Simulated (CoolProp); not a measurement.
Values from CoolProp's reference Helmholtz-energy equation of state, Akasaka 2012.

Give the vapour pressure (MPa), liquid density (kg/m³), enthalpy of vaporisation (kJ/kg), liquid cp (kJ/(kg K)) of saturated CF3OCH3 (HFE-143m) at 19.65 °C.


| T (°C) | p (MPa) | liquid density (kg/m³) | enthalpy of vaporisation (kJ/kg) | liquid cp (kJ/(kg K)) |
|---|---|---|---|---|
| 19.65 | 0.490 | 1110 | 182 | 1.45 |
